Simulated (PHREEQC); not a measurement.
PHREEQC input (ion-association model, wateq4f.dat):

```
SOLUTION 1
  temp 20
  units mmol/kgw
  pH 7 charge
  S(-2) 1.4
  Na 2.8
  S(6) 2
  Mn(2) 2
  Br 0.093
  N(-3) 0.093
END
```

Output (species under 1e-12 mol/kgw left out):

```
Initial solution 1.

-----------------------------Solution composition------------------------------

	Elements           Molality       Moles

	Br                9.300e-05   9.300e-05
	Mn(2)             2.000e-03   2.000e-03
	N(-3)             9.300e-05   9.300e-05
	Na                2.800e-03   2.800e-03
	S(-2)             1.400e-03   1.400e-03
	S(6)              2.000e-03   2.000e-03

----------------------------Description of solution----------------------------

                                       pH  =  10.794      Charge balance
                                       pe  =   4.000
                        Activity of water  =   1.000
                 Ionic strength (mol/kgw)  =   8.537e-03
                       Mass of water (kg)  =   1.000e+00
                 Total alkalinity (eq/kg)  =   2.800e-03
                       Temperature (°C)  =  20.00
                  Electrical balance (eq)  =   1.921e-16
 Percent error, 100*(Cat-|An|)/(Cat+|An|)  =   0.00
                               Iterations  =  10
                                  Total H  = 1.110154e+02
                                  Total O  = 5.551552e+01

---------------------------------Redox couples---------------------------------

	Redox couple             pe  Eh (volts)

	S(-2)/S(6)          -7.8368     -0.4558

----------------------------Distribution of species----------------------------

                                               Log       Log       Log    mole V
   Species          Molality    Activity  Molality  Activity     Gamma  cm³/mol

   OH-             4.658e-04   4.226e-04    -3.332    -3.374    -0.042     (0)
   H+              1.748e-11   1.606e-11   -10.757   -10.794    -0.037      0.00
   H2O             5.551e+01   9.999e-01     1.744    -0.000     0.000     18.05
Br            9.300e-05
   Br-             9.300e-05   8.453e-05    -4.032    -4.073    -0.041     (0)
Mn(2)         2.000e-03
   Mn+2            1.025e-03   7.123e-04    -2.989    -3.147    -0.158     (0)
   MnOH+           8.267e-04   7.530e-04    -3.083    -3.123    -0.041     (0)
   MnSO4           1.450e-04   1.453e-04    -3.839    -3.838     0.001     (0)
   Mn(OH)3-        2.990e-06   2.723e-06    -5.524    -5.565    -0.041     (0)
N(-3)         9.300e-05
   NH3             8.898e-05   8.898e-05    -4.051    -4.051     0.000     (0)
   NH4+            3.953e-06   3.593e-06    -5.403    -5.445    -0.041     (0)
   NH4SO4-         6.422e-08   5.849e-08    -7.192    -7.233    -0.041     (0)
Na            2.800e-03
   Na+             2.783e-03   2.532e-03    -2.555    -2.597    -0.041     (0)
   NaSO4-          1.703e-05   1.553e-05    -4.769    -4.809    -0.040     (0)
S(-2)         1.400e-03
   HS-             1.390e-03   1.261e-03    -2.857    -2.899    -0.042     (0)
   S-2             9.729e-06   6.694e-06    -5.012    -5.174    -0.162     (0)
   H2S             2.069e-07   2.073e-07    -6.684    -6.683     0.001     (0)
S(6)          2.000e-03
   SO4-2           1.838e-03   1.264e-03    -2.736    -2.898    -0.163     (0)
   MnSO4           1.450e-04   1.453e-04    -3.839    -3.838     0.001     (0)
   NaSO4-          1.703e-05   1.553e-05    -4.769    -4.809    -0.040     (0)
   NH4SO4-         6.422e-08   5.849e-08    -7.192    -7.233    -0.041     (0)
   HSO4-           1.950e-12   1.773e-12   -11.710   -11.751    -0.041     (0)

------------------------------Saturation indices-------------------------------

  Phase               SI** log IAP   log K(293 K,   1 atm)

  Birnessite        4.43     48.03   43.60  MnO2
  H2(g)           -29.59    -32.72   -3.13  H2
  H2O(g)           -1.64     -0.00    1.64  H2O
  H2S(g)           -5.74     -6.68   -0.94  H2S
  Hausmannite      22.62     84.91   62.29  Mn3O4
  Manganite         7.90     33.24   25.34  MnOOH
  Mirabilite       -6.74     -8.09   -1.35  Na2SO4:10H2O
  MnS(Green)        0.88      4.75    3.87  MnS
  MnSO4            -8.91     -6.05    2.86  MnSO4
  NH3(g)           -5.92     -4.05    1.87  NH3
  Nsutite           5.47     48.03   42.56  MnO2
  O2(g)           -25.73    -28.59   -2.85  O2
  Pyrochroite       3.24     18.44   15.20  Mn(OH)2
  Pyrolusite        5.84     48.03   42.19  MnO2
  Sulfur           17.95      2.83  -15.12  S
  Thenardite       -7.92     -8.09   -0.17  Na2SO4

**For a gas, SI = log10(fugacity). Fugacity = pressure * phi / 1 atm.
  For ideal gases, phi = 1.
```

No solid was allowed to form. The solution is supersaturated, for example in Pyrochroite, MnS(Green), so a real one may precipitate; this is no full list. The polysulfide entries of wateq4f.dat were taken out for this run. Rows of some solids may be left out of the saturation table. The pe isn't typed and stays at its default of 4, so the indices of metals, sulfur and redox gases mean little.
